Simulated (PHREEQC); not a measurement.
PHREEQC input (ion-association model, phreeqc.dat):

```
SOLUTION 1
  temp 70
  units mol/kgw
  pH 7 charge
  S(6) 0.02022
  Fe(2) 0.018
  Mg 0.00022
  C(4) 0.00076
  Na 0.00476
END
```

Output (species under 1e-12 mol/kgw left out):

```
Initial solution 1.

-----------------------------Solution composition------------------------------

	Elements           Molality       Moles

	C(4)              7.600e-04   7.600e-04
	Fe(2)             1.800e-02   1.800e-02
	Mg                2.200e-04   2.200e-04
	Na                4.760e-03   4.760e-03
	S(6)              2.022e-02   2.022e-02

----------------------------Description of solution----------------------------

                                       pH  =   6.649      Charge balance
                                       pe  =   4.000
    Specific Conductance (µS/cm,  70°C)  = 5281
                        Density (g/cm³)  =   0.98085
                               Volume (L)  =   1.02269
                        Activity of water  =   0.999
                 Ionic strength (mol/kgw)  =   4.520e-02
                       Mass of water (kg)  =   1.000e+00
                 Total alkalinity (eq/kg)  =   7.600e-04
                       Total CO2 (mol/kg)  =   7.600e-04
                       Temperature (°C)  =  70.00
                  Electrical balance (eq)  =   3.469e-18
 Percent error, 100*(Cat-|An|)/(Cat+|An|)  =   0.00
                               Iterations  =   9
                                  Total H  = 1.110132e+02
                                  Total O  = 5.558937e+01

----------------------------Distribution of species----------------------------

                                               Log       Log       Log    mole V
   Species          Molality    Activity  Molality  Activity     Gamma  cm³/mol

   OH-             8.949e-07   7.192e-07    -6.048    -6.143    -0.095     -3.93
   H+              2.651e-07   2.245e-07    -6.577    -6.649    -0.072      0.00
   H2O             5.551e+01   9.994e-01     1.744    -0.000     0.000     18.43
C(4)          7.600e-04
   HCO3-           4.116e-04   3.380e-04    -3.386    -3.471    -0.086     26.04
   FeHCO3+         1.827e-04   1.484e-04    -3.738    -3.829    -0.090     (0)
   CO2             1.529e-04   1.545e-04    -3.816    -3.811     0.005     36.77
   FeCO3           1.169e-05   1.181e-05    -4.932    -4.928     0.005     (0)
   NaHCO3          5.668e-07   5.727e-07    -6.247    -6.242     0.005      1.80
   MgHCO3+         2.855e-07   2.309e-07    -6.544    -6.637    -0.092      6.05
   CO3-2           2.466e-07   1.121e-07    -6.608    -6.950    -0.342     -6.49
   NaCO3-          6.942e-08   5.639e-08    -7.159    -7.249    -0.090      0.07
   MgCO3           8.509e-09   8.598e-09    -8.070    -8.066     0.005    -17.09
   (CO2)2          1.370e-09   1.384e-09    -8.863    -8.859     0.005     73.54
Fe(2)         1.800e-02
   Fe+2            9.435e-03   4.391e-03    -2.025    -2.357    -0.332    -19.92
   FeSO4           8.230e-03   8.317e-03    -2.085    -2.080     0.005     -9.70
   FeHCO3+         1.827e-04   1.484e-04    -3.738    -3.829    -0.090     (0)
   FeOH+           1.404e-04   1.148e-04    -3.853    -3.940    -0.087     (0)
   FeCO3           1.169e-05   1.181e-05    -4.932    -4.928     0.005     (0)
   Fe(OH)2         1.291e-07   1.304e-07    -6.889    -6.885     0.005     (0)
   FeHSO4+         2.285e-08   1.856e-08    -7.641    -7.731    -0.090     (0)
   Fe(OH)3-        3.873e-11   3.167e-11   -10.412   -10.499    -0.087     (0)
Mg            2.200e-04
   MgSO4           1.333e-04   1.347e-04    -3.875    -3.871     0.005      6.87
   Mg+2            8.642e-05   4.027e-05    -4.063    -4.395    -0.332    -22.91
   MgHCO3+         2.855e-07   2.309e-07    -6.544    -6.637    -0.092      6.05
   MgOH+           2.678e-08   2.223e-08    -7.572    -7.653    -0.081     (0)
   MgCO3           8.509e-09   8.598e-09    -8.070    -8.066     0.005    -17.09
Na            4.760e-03
   Na+             4.606e-03   3.760e-03    -2.337    -2.425    -0.088      0.17
   NaSO4-          1.532e-04   1.258e-04    -3.815    -3.900    -0.086     12.18
   NaHCO3          5.668e-07   5.727e-07    -6.247    -6.242     0.005      1.80
   NaCO3-          6.942e-08   5.639e-08    -7.159    -7.249    -0.090      0.07
S(6)          2.022e-02
   SO4-2           1.170e-02   5.210e-03    -1.932    -2.283    -0.351     16.67
   FeSO4           8.230e-03   8.317e-03    -2.085    -2.080     0.005     -9.70
   NaSO4-          1.532e-04   1.258e-04    -3.815    -3.900    -0.086     12.18
   MgSO4           1.333e-04   1.347e-04    -3.875    -3.871     0.005      6.87
   HSO4-           4.329e-07   3.516e-07    -6.364    -6.454    -0.090     41.63
   FeHSO4+         2.285e-08   1.856e-08    -7.641    -7.731    -0.090     (0)

------------------------------Saturation indices-------------------------------

  Phase               SI** log IAP   log K(343 K,   1 atm)

  CO2(g)           -1.97     -3.81   -1.85  CO2
  H2(g)           -21.48    -24.62   -3.14  H2
  H2O(g)           -0.52     -0.00    0.51  H2O
  Melanterite      -2.84     -4.64   -1.80  FeSO4:7H2O
  O2(g)           -27.44    -30.53   -3.09  O2
  Siderite          1.82     -9.31  -11.13  FeCO3

**For a gas, SI = log10(fugacity). Fugacity = pressure * phi / 1 atm.
  For ideal gases, phi = 1.
```

Precipitation was switched off in this run. Examples of supersaturated solids here: Siderite. Others may be too. Constants without temperature data keep their 25 °C values here. Rows of some solids may be left out of the saturation table. The pe isn't typed and stays at its default of 4, so the indices of metals, sulfur and redox gases mean little. Solids whose constants lack an enthalpy keep their 25 °C log K in the table.
